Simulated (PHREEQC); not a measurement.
Part of a PHREEQC output (ion-association model, wateq4f.dat) (species under 1e-09 mol/kgw left out):

```
Initial solution 1.

-----------------------------Solution composition------------------------------

	Elements           Molality       Moles

	Li                5.300e-03   5.300e-03
	Na                6.200e-07   6.200e-07
	Si                3.100e-07   3.100e-07

----------------------------Description of solution----------------------------

                                       pH  =  11.756      Charge balance
                                       pe  =   4.000
                        Activity of water  =   1.000
                 Ionic strength (mol/kgw)  =   5.301e-03
                       Mass of water (kg)  =   1.000e+00
                 Total alkalinity (eq/kg)  =   5.301e-03
                       Temperature (°C)  =  23.00
                  Electrical balance (eq)  =   9.541e-18
 Percent error, 100*(Cat-|An|)/(Cat+|An|)  =   0.00
                               Iterations  =  10
                                  Total H  = 1.110177e+02
                                  Total O  = 5.551152e+01

----------------------------Distribution of species----------------------------

                                               Log       Log       Log    mole V
   Species          Molality    Activity  Molality  Activity     Gamma  cm³/mol

   OH-             5.300e-03   4.899e-03    -2.276    -2.310    -0.034     (0)
   H2O             5.551e+01   9.998e-01     1.744    -0.000     0.000     18.06
Li            5.300e-03
   Li+             5.300e-03   4.919e-03    -2.276    -2.308    -0.032     (0)
Na            6.200e-07
   Na+             6.200e-07   5.741e-07    -6.208    -6.241    -0.033     (0)
Si            3.100e-07
   H3SiO4-         2.940e-07   2.720e-07    -6.532    -6.565    -0.034     (0)
   H2SiO4-2        1.251e-08   9.251e-09    -7.903    -8.034    -0.131     (0)
   H4SiO4          3.466e-09   3.471e-09    -8.460    -8.460     0.001     (0)

------------------------------Saturation indices-------------------------------

  Phase               SI** log IAP   log K(296 K,   1 atm)

  Chalcedony       -4.88     -8.46   -3.57  SiO2
  Cristobalite     -4.85     -8.46   -3.61  SiO2
  H2(g)           -31.51    -34.65   -3.14  H2
  H2O(g)           -1.56     -0.00    1.56  H2O
  O2(g)           -20.85    -23.72   -2.88  O2
  Quartz           -4.45     -8.46   -4.01  SiO2
  Silicagel        -5.42     -8.46   -3.04  SiO2
  SiO2(a)          -5.73     -8.46   -2.73  SiO2

**For a gas, SI = log10(fugacity). Fugacity = pressure * phi / 1 atm.
  For ideal gases, phi = 1.
```

Q: What share of the Si does its main species hold, and what mean charge does dissolved Si carry?

A: H3SiO4- holds 95 % of the Si; over all its species the charge per Si is -1.03.

No solid was allowed to form. Rows of some solids may be left out of the saturation table. The pe isn't typed and stays at its default of 4, so the indices of metals, sulfur and redox gases mean little.
